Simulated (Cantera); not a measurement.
A Cantera script and what it prints.

```python
import numpy as np
import cantera as ct

gas_names = """
    O2 N2
""".split()
cond_names = """
    B(b) BN(s) B2O3(L)
""".split()


# ... load() reads the species with a 1 bar reference pressure and builds the phases ...
species = {s.name: s for s in load("nasa_gas.yaml", gas_names) + load("nasa_condensed.yaml", cond_names)}
T = 875
g = {n: (s.thermo.h(T) - T * s.thermo.s(T)) / (ct.gas_constant * T * np.log(10)) for n, s in species.items()}
valid = cond_names  # the entries whose range holds T


def stable(la, lb):
    # potentials (over RT ln 10) of the two non-metals from log10 p(O2) and log10 p(N2) in bar
    mu = {}
    mu["O"] = (g["O2"] + la) / 2
    mu["N"] = (g["N2"] + lb) / 2
    cost = {}
    for n in valid:
        c = species[n].composition
        cost[n] = (g[n] - sum(c.get(e, 0) * m for e, m in mu.items())) / c["B"]
    return min(cost, key=cost.get)


results = []
for lb in [1, -0.9, -2.8, -4.7, -6.6, -8.5, -10.4, -12.3, -14.2, -16.1, -18]:
    row = [stable(la, lb) for la in [-46, -43.1, -40.2, -37.4, -34.5, -31.6, -28.8, -25.9, -23, -20.1, -17.2, -14.4, -11.5, -8.6, -5.8, -2.9, 0]]
    results.append(row)
    print(f"{lb:6.1f}  " + " ".join(f"{valid.index(n):x}" for n in row))
print("key: " + ", ".join(f"{i:x} {n}" for i, n in enumerate(valid)))
```

Output:

```
   1.0  1 1 1 1 1 1 1 2 2 2 2 2 2 2 2 2 2
  -0.9  1 1 1 1 1 1 1 2 2 2 2 2 2 2 2 2 2
  -2.8  1 1 1 1 1 1 2 2 2 2 2 2 2 2 2 2 2
  -4.7  1 1 1 1 1 1 2 2 2 2 2 2 2 2 2 2 2
  -6.6  1 1 1 1 1 2 2 2 2 2 2 2 2 2 2 2 2
  -8.5  1 1 1 1 1 2 2 2 2 2 2 2 2 2 2 2 2
 -10.4  1 1 1 1 2 2 2 2 2 2 2 2 2 2 2 2 2
 -12.3  1 1 1 1 2 2 2 2 2 2 2 2 2 2 2 2 2
 -14.2  1 1 1 1 2 2 2 2 2 2 2 2 2 2 2 2 2
 -16.1  1 1 1 2 2 2 2 2 2 2 2 2 2 2 2 2 2
 -18.0  1 1 1 2 2 2 2 2 2 2 2 2 2 2 2 2 2
key: 0 B(b), 1 BN(s), 2 B2O3(L)
```

Cantera with NASA thermochemical tables; ideal gases at 1 bar, condensed phases pure.
